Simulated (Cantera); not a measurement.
Standard-state values (1 bar) from the NASA 1993 polynomials, evaluated with Cantera. Values are per mole of reaction as written; species without (g) are pure solids or liquids, kept so even where they would boil at 1 bar.

2 H2O2(g) + 6 HCl(g) + Al2O(g) ⇌ 2 AlCl3(g) + 5 H2O(g)

```json
[
 {"T (K)": "300", "ΔH° (kJ)": "(withheld)", "ΔS° (J/K)": "(withheld)", "ΔG° (kJ)": "(withheld)", "log10 K": "(withheld)"},
 {"T (K)": "1350", "ΔH° (kJ)": "(withheld)", "ΔS° (J/K)": "(withheld)", "ΔG° (kJ)": "(withheld)", "log10 K": "(withheld)"},
 {"T (K)": "1450", "ΔH° (kJ)": "-1410.1", "ΔS° (J/K)": "-273.2", "ΔG° (kJ)": "-1014.1", "log10 K": "36.53"},
 {"T (K)": "1550", "ΔH° (kJ)": "(withheld)", "ΔS° (J/K)": "(withheld)", "ΔG° (kJ)": "(withheld)", "log10 K": "(withheld)"},
 {"T (K)": "1650", "ΔH° (kJ)": "-1410.6", "ΔS° (J/K)": "-273.5", "ΔG° (kJ)": "-959.4", "log10 K": "30.37"},
 {"T (K)": "1750", "ΔH° (kJ)": "(withheld)", "ΔS° (J/K)": "(withheld)", "ΔG° (kJ)": "(withheld)", "log10 K": "(withheld)"},
 {"T (K)": "1850", "ΔH° (kJ)": "-1410.8", "ΔS° (J/K)": "-273.6", "ΔG° (kJ)": "-904.7", "log10 K": "25.54"}
]
```

### Question
Fill in the missing entries.

### Answer

- 300, ΔH° (kJ): -1406.7
- 300, ΔS° (J/K): -269.6
- 300, ΔG° (kJ): -1325.8
- 300, log10 K: 230.83
- 1350, ΔH° (kJ): -1409.8
- 1350, ΔS° (J/K): -272.9
- 1350, ΔG° (kJ): -1041.4
- 1350, log10 K: 40.29
- 1550, ΔH° (kJ): -1410.4
- 1550, ΔS° (J/K): -273.3
- 1550, ΔG° (kJ): -986.7
- 1550, log10 K: 33.25
- 1750, ΔH° (kJ): -1410.8
- 1750, ΔS° (J/K): -273.5
- 1750, ΔG° (kJ): -932.1
- 1750, log10 K: 27.82
